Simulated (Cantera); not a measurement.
Input (Python, Cantera) and output of one run.

```python
import numpy as np
import cantera as ct

gas_names = """
    NbO2 H2 OH H H2O2
""".split()
cond_names = """
    NbO(s) NbO(L)
""".split()


# ... load() reads the species with a 1 bar reference pressure and builds the phases ...
species = {s.name: s for s in load("nasa_gas.yaml", gas_names) + load("nasa_condensed.yaml", cond_names)}
# Each term lists the table entries of one substance; the one whose range holds T is used.
reactions = {
    '2 NbO2(g) + H2(g) = 2 NbO + 2 OH(g)':
        [(-2, ['NbO2']), (-1, ['H2']), (2, ['NbO(s)', 'NbO(L)']), (2, ['OH'])],
    '2 NbO2(g) + 2 H(g) = 2 NbO + H2O2(g)':
        [(-2, ['NbO2']), (-2, ['H']), (2, ['NbO(s)', 'NbO(L)']), (1, ['H2O2'])],
}


def pick(names, T):
    return next(species[n] for n in names if species[n].thermo.min_temp <= T <= species[n].thermo.max_temp)


results = []
for label, terms in reactions.items():
    print(label)
    print("     T/K   dH/kJ  dS/(J/K)   dG/kJ   log10 K")
    for T in [1148, 1248, 1348, 1448, 1548, 1648, 1748]:
        used = [(nu, pick(names, T)) for nu, names in terms]
        dH = sum(nu * s.thermo.h(T) for nu, s in used) / 1e6
        dS = sum(nu * s.thermo.s(T) for nu, s in used) / 1e3
        dG = dH - T * dS / 1e3
        logK = -dG * 1e6 / (ct.gas_constant * T * np.log(10))
        results.append((label, T, dH, dS, dG, logK, [s.name for _, s in used]))
        print(f"{T:8g} {dH:8.1f} {dS:8.1f} {dG:8.1f} {logK:8.2f}")
```

Result:

```
2 NbO2(g) + H2(g) = 2 NbO + 2 OH(g)
     T/K   dH/kJ  dS/(J/K)   dG/kJ   log10 K
    1148   -342.2   -187.6   -126.8     5.77
    1248   -339.6   -185.4   -108.2     4.53
    1348   -336.8   -183.3    -89.8     3.48
    1448   -333.8   -181.1    -71.5     2.58
    1548   -330.6   -179.0    -53.5     1.81
    1648   -327.2   -176.9    -35.7     1.13
    1748   -323.7   -174.8    -18.2     0.54
2 NbO2(g) + 2 H(g) = 2 NbO + H2O2(g)
     T/K   dH/kJ  dS/(J/K)   dG/kJ   log10 K
    1148  -1007.1   -444.6   -496.8    22.60
    1248  -1005.3   -443.1   -452.4    18.93
    1348  -1003.2   -441.5   -408.1    15.82
    1448  -1000.9   -439.8   -364.1    13.13
    1548   -998.3   -438.1   -320.2    10.80
    1648   -995.4   -436.3   -276.5     8.76
    1748   -992.3   -434.4   -232.9     6.96
```

Standard-state values (1 bar) from the NASA 1993 polynomials, evaluated with Cantera. NbO: taken at fixed stoichiometry. Condensed species are held in their standard states even where they would react or evaporate.
